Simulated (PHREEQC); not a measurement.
Make-up at 25 °C: 0.0011 mol PbCl2 and 0.00024 mol KNO3 per kg of water. Closed to the air; pH follows from the charge balance.

All values are PHREEQC results (ion-association model, wateq4f.dat), not measurements.

Each row changes one thing in this solution. No solid was allowed to form.

```tsv
case	pH	ionic strength (mol/kgw)	Cl- (mol/kgw)	Pb+2 (mol/kgw)	PbCl+ (mol/kgw)	PbOH+ (mol/kgw)	SI of Pb(OH)2 (Pb(OH)2)	SI of Cotunnite (PbCl2)
as made	5.40	0.00340	0.00213	0.00103	6.75e-5	4.12e-6	-0.46	-3.73
temperature from 25 to 10 °C	5.39	0.00344	0.00215	0.00104	4.72e-5	4.17e-6	-1.00	-3.49
diluted 2-fold with water	5.53	0.00173	0.00108	0.000527	1.89e-5	3.03e-6	-0.45	-4.56
diluted 100-fold with water	6.34	3.50e-5	2.20e-5	1.06e-5	8.99e-9	4.39e-7	-0.46	-9.54
KNO3 from 0.00024 to 2.4e-05 mol/kgw	5.39	0.00318	0.00213	0.00103	6.81e-5	4.14e-6	-0.46	-3.72
PbCl2 from 0.0011 to 0.00165 mol/kgw	5.32	0.00490	0.00316	0.00150	0.000140	4.89e-6	-0.46	-3.25
KNO3 left out	5.39	0.00316	0.00213	0.00103	6.82e-5	4.14e-6	-0.46	-3.72
9.7e-05 mol/kgw KCl added	5.40	0.00349	0.00223	0.00102	7.01e-5	4.11e-6	-0.46	-3.69
temperature from 25 to 80 °C	5.42	0.00318	0.00202	0.000916	0.000177	3.84e-6	+1.13	-4.48
```

Some of these states are supersaturated (in Pb(OH)2, for instance). Away from 25 °C the constants follow the database's enthalpies or fits; those with neither stay at their 25 °C values.
